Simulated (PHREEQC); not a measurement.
Dissolve 0.00098 mol/kgw CaCl2, 0.17 mol/kgw Na2SO4 and 0.00013 mol/kgw H4SiO4 at 20 °C. Closed to the air; pH follows from the charge balance.

Equilibrium calculation in PHREEQC: ion-association model, phreeqc.dat.

Give the saturation index SI = log(IAP/K) of Gypsum (CaSO4:2H2O), Halite (NaCl), Quartz (SiO2), before anything precipitates. Which could form?

Gypsum -0.89; Halite -5.12; Quartz +0.22. Supersaturated: Quartz. (pH 7.05.)
